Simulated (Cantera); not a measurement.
A perfectly stirred reactor is fed with C₂H₆ : O₂ : N₂ = 1 : 3.65 : 13.7 (molar parts), equivalence ratio 0.96, at 1500000 Pa; it is adiabatic with a 550 K inlet, and is followed from long to short residence time, starting on the burning branch (τ in s: 0.1, 0.043, 0.018, 0.0076, 0.0032, 0.0013, 0.00056, 0.00023, 9.8e-05, 4.1e-05, 1.7e-05, 7.2e-06, 3e-06).

Model: GRI-Mech 3.0 (53 species, 325 reactions), integrated in Cantera. The pressure lies above the range GRI-Mech 3.0 was tuned for (to about 10 atm).

Q: What does this change do: pressure from 1500000 Pa to 500000 Pa?

A: 
| quantity | before | after |
|---|---|---|
| blow-out, bracketed by the residence times tried | burning at 17.0 µs, out at 7.20 µs | burning at 17.0 µs, out at 7.20 µs |
| x(C₂H₆) at τ = 0.100 s | 1.72e-8 | 3.74e-8 |
| x(O₂) at τ = 0.100 s | 0.00931 | 0.0108 |
| x(HCO) at τ = 0.100 s | 4.56e-9 | 7.26e-9 |
| x(CH₂O) at τ = 0.100 s | 4.35e-8 | 9.71e-8 |
| x(N₂O) at τ = 0.100 s | 8.41e-7 | 5.02e-7 |
| x(C₂H₆) at τ = 0.560 ms | 2.85e-6 | 5.87e-6 |
| x(O₂) at τ = 0.560 ms | 0.0133 | 0.0175 |
| x(HCO) at τ = 0.560 ms | 2.68e-7 | 7.74e-7 |
| x(CH₂O) at τ = 0.560 ms | 4.89e-6 | 7.33e-6 |
| x(N₂O) at τ = 0.560 ms | 1.07e-6 | 6.06e-7 |

Q: What does this change do: C2H6 1 to 0.74 parts?

A: 
```json
[
 {"quantity": "blow-out, bracketed by the residence times tried", "before": "burning at 17.0 µs, out at 7.20 µs", "after": "burning at 41.0 µs, out at 17.0 µs"},
 {"quantity": "x(C₂H₆) at τ = 0.100 s", "before": "1.72e-8", "after": "7.12e-8"},
 {"quantity": "x(O₂) at τ = 0.100 s", "before": "0.00931", "after": "0.0566"},
 {"quantity": "x(HCO) at τ = 0.100 s", "before": "4.56e-9", "after": "9.14e-10"},
 {"quantity": "x(CH₂O) at τ = 0.100 s", "before": "4.35e-8", "after": "5.61e-8"},
 {"quantity": "x(N₂O) at τ = 0.100 s", "before": "8.41e-7", "after": "1.04e-6"},
 {"quantity": "x(C₂H₆) at τ = 0.560 ms", "before": "2.85e-6", "after": "8.01e-6"},
 {"quantity": "x(O₂) at τ = 0.560 ms", "before": "0.0133", "after": "0.0581"},
 {"quantity": "x(HCO) at τ = 0.560 ms", "before": "2.68e-7", "after": "1.56e-7"},
 {"quantity": "x(CH₂O) at τ = 0.560 ms", "before": "4.89e-6", "after": "4.55e-6"},
 {"quantity": "x(N₂O) at τ = 0.560 ms", "before": "1.07e-6", "after": "2.52e-6"}
]
```
